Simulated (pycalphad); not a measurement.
CALPHAD calculation (pycalphad, COST 507 light-alloy database (1999)), 1 atm. These are 1990s assessments: newer ones move some temperatures and phases. The system is extrapolated from its subsystems; higher-order compounds may be missing. Kinetics are ignored, which matters at the lower temperatures.

How does the equilibrium phase assembly of Ti-4.908Si-5.795Fe (wt.%) change on cooling from 2250 K to 525 K?


| T (K) | phases above | phases below |
|---|---|---|
| 1656.8 | liquid | bcc + liquid |
| 1554.2 | bcc + liquid | bcc + liquid + SI3TI5 |
| 1510.3 | bcc + liquid + SI3TI5 | bcc + SI3TI5 |
| 1319.3 | bcc + SI3TI5 | bcc + SI3TI5 + SITI3 |
| 1305.4 | bcc + SI3TI5 + SITI3 | bcc + SITI3 |
| 976.0 | bcc + SITI3 | bcc + hcp + SITI3 |
| 847.7 | bcc + hcp + SITI3 | FETI + hcp + SITI3 |
Changes were sought between steps of 75 K, so a narrower field can be missed.

Database names, with the compositions (at.%) that they take in these runs: SI3TI5: Ti 64 Si 36; SITI3: Ti 75 Si 25; FETI: Ti 50 Fe 50.
